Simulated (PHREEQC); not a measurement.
Part of a PHREEQC output (Pitzer model, pitzer.dat) (species under 1e-09 mol/kgw left out):

```
Initial solution 1.

-----------------------------Solution composition------------------------------

	Elements           Molality       Moles

	Cl                1.660e-01   1.660e-01
	Mg                1.370e-01   1.370e-01
	S(6)              3.204e+00   3.204e+00

----------------------------Description of solution----------------------------

                                       pH  =  -1.237      Charge balance
                                       pe  =   4.000
    Specific Conductance (µS/cm,  25°C)  = 554067
                        Density (g/cm³)  =   1.17492
                               Volume (L)  =   1.12634
                        Activity of water  =   0.828
                 Ionic strength (mol/kgw)  =   4.911e+00
                       Mass of water (kg)  =   1.000e+00
                 Total alkalinity (eq/kg)  =  -6.300e+00
                       Temperature (°C)  =  25.00
                  Electrical balance (eq)  =  -6.694e-12
 Percent error, 100*(Cat-|An|)/(Cat+|An|)  =  -0.00
                               Iterations  =  27
                         Gamma iterations  =   6
                      Osmotic coefficient  =   1.43013
                         Density of water  =   0.99704
                                  Total H  = 1.173124e+02
                                  Total O  = 6.832222e+01

----------------------------Distribution of species----------------------------

                                                    MacInnes  MacInnes
                                MacInnes       Log       Log       Log    mole V
   Species          Molality    Activity  Molality  Activity     Gamma  cm³/mol

   H+              3.798e+00   1.724e+01     0.580     1.237     0.657      0.00
   H2O             5.551e+01   8.284e-01     1.744    -0.082     0.000     18.07
Cl            1.660e-01
   Cl-             1.660e-01   9.813e-02    -0.780    -1.008    -0.228     19.92
Mg            1.370e-01
   Mg+2            1.370e-01   1.063e+00    -0.863     0.026     0.890    -18.25
S(6)          3.204e+00
   HSO4-           2.502e+00   1.985e+00     0.398     0.298    -0.101     41.91
   SO4-2           7.018e-01   1.208e-03    -0.154    -2.918    -2.764     25.20

------------------------------Saturation indices-------------------------------

  Phase               SI** log IAP   log K(298 K,   1 atm)

  Bischofite       -7.07     -2.48    4.59  MgCl2:6H2O
  Brucite         -19.72    -30.60  -10.88  Mg(OH)2
  Epsomite         -1.62     -3.46   -1.85  MgSO4:7H2O
  H2O(g)           -1.58     -0.08    1.50  H2O
  Hexahydrite      -1.81     -3.38   -1.57  MgSO4:6H2O
  Kieserite        -2.71     -2.97   -0.27  MgSO4:H2O
  Leonhardite      -2.33     -3.22   -0.89  MgSO4:4H2O
  MgCl2_2H2O      -16.71     -2.15   14.56  MgCl2:2H2O
  MgCl2_4H2O       -9.30     -2.32    6.98  MgCl2:4H2O
  Pentahydrite     -2.02     -3.30   -1.28  MgSO4:5H2O

**For a gas, SI = log10(fugacity). Fugacity = pressure * phi / 1 atm.
  For ideal gases, phi = 1.
```

**Question.** What share of the S does its main species hold, and what mean charge does dissolved S carry?

**Answer.** HSO4- holds 78 % of the S; over all its species the charge per S is -1.22.

No solid was allowed to form. In brines, pH and single-ion activities rest on the MacInnes convention. Rows of some solids may be left out of the saturation table. The pe isn't typed and stays at its default of 4, so the indices of metals, sulfur and redox gases mean little.
